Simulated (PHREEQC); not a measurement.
Part of a PHREEQC output (ion-association model, phreeqc.dat) (species under 1e-09 mol/kgw left out):

```
Initial solution 1.

-----------------------------Solution composition------------------------------

	Elements           Molality       Moles

	F                 3.000e-02   3.000e-02
	S(6)              2.500e-04   2.500e-04
	Zn                2.500e-04   2.500e-04

----------------------------Description of solution----------------------------

                                       pH  =   2.353      Charge balance
                                       pe  =   4.000
    Specific Conductance (µS/cm,  20°C)  = 1653
                        Density (g/cm³)  =   0.99854
                               Volume (L)  =   1.00211
                        Activity of water  =   0.999
                 Ionic strength (mol/kgw)  =   5.671e-03
                       Mass of water (kg)  =   1.000e+00
                 Total alkalinity (eq/kg)  =  -3.000e-02
                       Temperature (°C)  =  20.00
                  Electrical balance (eq)  =  -4.283e-16
 Percent error, 100*(Cat-|An|)/(Cat+|An|)  =  -0.00
                               Iterations  =   8
                                  Total H  = 1.110424e+02
                                  Total O  = 5.550722e+01

----------------------------Distribution of species----------------------------

                                               Log       Log       Log    mole V
   Species          Molality    Activity  Molality  Activity     Gamma  cm³/mol

   H+              4.770e-03   4.439e-03    -2.322    -2.353    -0.031      0.00
   H2O             5.551e+01   9.994e-01     1.744    -0.000     0.000     18.05
F             3.000e-02
   HF              2.477e-02   2.480e-02    -1.606    -1.606     0.001     12.26
   F-              4.415e-03   4.072e-03    -2.355    -2.390    -0.035     -1.35
   HF2-            4.024e-04   3.716e-04    -3.395    -3.430    -0.035     21.85
   ZnF+            1.003e-05   9.267e-06    -4.999    -5.033    -0.035     (0)
S(6)          2.500e-04
   SO4-2           1.872e-04   1.369e-04    -3.728    -3.864    -0.136     13.95
   HSO4-           5.750e-05   5.311e-05    -4.240    -4.275    -0.035     39.95
   ZnSO4           5.293e-06   5.300e-06    -5.276    -5.276     0.001     22.58
   Zn(SO4)2-2      8.432e-09   6.133e-09    -8.074    -8.212    -0.138    -17.46
Zn            2.500e-04
   Zn+2            2.347e-04   1.717e-04    -3.630    -3.765    -0.136    -24.88
   ZnF+            1.003e-05   9.267e-06    -4.999    -5.033    -0.035     (0)
   ZnSO4           5.293e-06   5.300e-06    -5.276    -5.276     0.001     22.58
   Zn(SO4)2-2      8.432e-09   6.133e-09    -8.074    -8.212    -0.138    -17.46

------------------------------Saturation indices-------------------------------

  Phase               SI** log IAP   log K(293 K,   1 atm)

  H2(g)           -12.75    -15.83   -3.09  H2
  H2O(g)           -1.63     -0.00    1.63  H2O
  O2(g)           -59.50    -62.35   -2.85  O2
  Zn(OH)2(e)      -10.56      0.94   11.50  Zn(OH)2

**For a gas, SI = log10(fugacity). Fugacity = pressure * phi / 1 atm.
  For ideal gases, phi = 1.
```

Question: What share of the Zn does its main species hold, and what mean charge does dissolved Zn carry?

Answer: Zn+2 holds 94 % of the Zn; over all its species the charge per Zn is 1.92.

Precipitation was switched off in this run. Rows of some solids may be left out of the saturation table. The pe isn't typed and stays at its default of 4, so the indices of metals, sulfur and redox gases mean little. The printed conductance leaves out ions that have no diffusion coefficient in the database.
